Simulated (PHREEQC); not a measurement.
Part of a PHREEQC output (ion-association model, phreeqc.dat) (species under 1e-09 mol/kgw left out):

```
Initial solution 1.

-----------------------------Solution composition------------------------------

	Elements           Molality       Moles

	Cl                4.500e-02   4.500e-02
	K                 5.200e-03   5.200e-03
	Na                1.260e-01   1.260e-01
	P                 8.100e-02   8.100e-02

----------------------------Description of solution----------------------------

                                       pH  =   5.655      Charge balance
                                       pe  =   4.000
    Specific Conductance (µS/cm,  25°C)  = 10512
                        Density (g/cm³)  =   1.00619
                               Volume (L)  =   1.00632
                        Activity of water  =   0.996
                 Ionic strength (mol/kgw)  =   1.356e-01
                       Mass of water (kg)  =   1.000e+00
                 Total alkalinity (eq/kg)  =   5.200e-03
                       Temperature (°C)  =  25.00
                  Electrical balance (eq)  =  -1.267e-11
 Percent error, 100*(Cat-|An|)/(Cat+|An|)  =  -0.00
                               Iterations  =  10
                                  Total H  = 1.111692e+02
                                  Total O  = 5.583022e+01

----------------------------Distribution of species----------------------------

                                               Log       Log       Log    mole V
   Species          Molality    Activity  Molality  Activity     Gamma  cm³/mol

   H+              2.723e-06   2.214e-06    -5.565    -5.655    -0.090      0.00
   OH-             6.167e-09   4.551e-09    -8.210    -8.342    -0.132     -3.64
   H2O             5.551e+01   9.956e-01     1.744    -0.002     0.000     18.07
Cl            4.500e-02
   Cl-             4.500e-02   3.350e-02    -1.347    -1.475    -0.128     18.39
K             5.200e-03
   K+              5.184e-03   3.844e-03    -2.285    -2.415    -0.130      9.28
   KHPO4-          1.592e-05   1.226e-05    -4.798    -4.912    -0.114     38.58
Na            1.260e-01
   Na+             1.256e-01   9.646e-02    -0.901    -1.016    -0.115     -1.03
   NaHPO4-         3.996e-04   3.076e-04    -3.398    -3.512    -0.114     43.25
P             8.100e-02
   H2PO4-          7.576e-02   5.832e-02    -1.121    -1.234    -0.114     33.68
   HPO4-2          4.806e-03   1.635e-03    -2.318    -2.786    -0.468      7.98
   NaHPO4-         3.996e-04   3.076e-04    -3.398    -3.512    -0.114     43.25
   H3PO4           1.843e-05   1.901e-05    -4.735    -4.721     0.014     47.41
   KHPO4-          1.592e-05   1.226e-05    -4.798    -4.912    -0.114     38.58
   PO4-3           4.587e-09   3.330e-10    -8.338    -9.478    -1.139    -20.52

------------------------------Saturation indices-------------------------------

  Phase               SI** log IAP   log K(298 K,   1 atm)

  H2(g)           -19.36    -22.46   -3.10  H2
  H2O(g)           -1.50     -0.00    1.50  H2O
  Halite           -4.06     -2.49    1.57  NaCl
  O2(g)           -44.57    -47.46   -2.89  O2
  Sylvite          -4.79     -3.89    0.90  KCl

**For a gas, SI = log10(fugacity). Fugacity = pressure * phi / 1 atm.
  For ideal gases, phi = 1.
```

What share of the P does its main species hold, and what mean charge does dissolved P carry?

H2PO4- holds 94 % of the P; over all its species the charge per P is -1.06.

This is a speciation only: nothing precipitates in the calculation. Rows of some solids may be left out of the saturation table. The pe isn't typed and stays at its default of 4, so the indices of metals, sulfur and redox gases mean little.
